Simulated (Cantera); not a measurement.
A perfectly stirred reactor is fed with C2H4 : O2 : N2 = 0.0059 : 0.0074 : 0.33 (molar parts), at 4.93 atm; it is held at 1400 K, and followed from long to short residence time.

Detailed kinetics in Cantera: GRI-Mech 3.0 (53 species, 325 reactions). GRI-Mech 3.0 was tuned for natural gas; its chemistry of ethylene as a main component is partial and can be far from experiment. The temperature is held fixed by assumption; the heat of reaction is taken as removed at once.

Predict: x(C2H4) at τ = 11.0 s; x(O2) at τ = 11.0 s; x(C2H2) at τ = 11.0 s; x(C2H6) at τ = 11.0 s; x(C2H4) at τ = 45.0 ms; x(O2) at τ = 45.0 ms; x(C2H2) at τ = 45.0 ms; x(NO) at τ = 45.0 ms; x(C2H6) at τ = 45.0 ms.


```json
{
  "x(C2H4) at τ = 11.0 s": "0.000251",
  "x(O2) at τ = 11.0 s": "8.57e-5",
  "x(C2H2) at τ = 11.0 s": "0.00380",
  "x(C2H6) at τ = 11.0 s": "2.87e-6",
  "x(C2H4) at τ = 45.0 ms": "0.00105",
  "x(O2) at τ = 45.0 ms": "0.00116",
  "x(C2H2) at τ = 45.0 ms": "0.00351",
  "x(NO) at τ = 45.0 ms": "1.08e-8",
  "x(C2H6) at τ = 45.0 ms": "2.90e-5"
}
```
